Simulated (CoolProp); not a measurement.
A single-stage vapour-compression cycle with R1123: evaporating at 261.15 K (dew point), condensing at 282.15 K (bubble point), superheat 5 K, subcooling 8 K, compressor efficiency 0.9, no pressure losses. Each further row changes one setting.

Model: reference Helmholtz-energy equation of state, Akasaka 2020, in CoolProp.

```
case                              cooling COP  pressure ratio  discharge temperature (K)  refrigerating effect (kJ/kg)  volumetric capacity (kJ/m³)
--------------------------------  -----------  --------------  -------------------------  ----------------------------  ---------------------------
as stated                                10.4            1.87                      294.6                           170                         5480
evaporating temperature 266.15 K         14.1            1.59                      292.7                           173                         6500
condensing temperature 277.15 K          14.0            1.62                      288.0                           178                         5720
subcooling 13 K                          10.8            1.87                      294.6                           178                         5720
superheat 15 K                           10.3            1.87                      304.5                           180                         5460
compressor efficiency 0.8                9.21            1.87                      296.6                           170                         5480
```
